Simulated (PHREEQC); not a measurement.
A solution holds 67.5 mmol/kgw NH4HS, 0.032 mmol/kgw NaOH and 7.5 mmol/kgw FeCl2, at 25 °C. Closed to the air; pH follows from the charge balance.

Computed with PHREEQC (ion-association model, phreeqc.dat).

Q: Give the saturation index SI = log(IAP/K) of FeS(ppt) (FeS), Mackinawite (FeS), before anything precipitates. Which could form?

A: FeS(ppt) +1.56; Mackinawite +2.30. Supersaturated: FeS(ppt), Mackinawite. (pH 8.01.)

A positive SI says that a solid can form, not how fast.
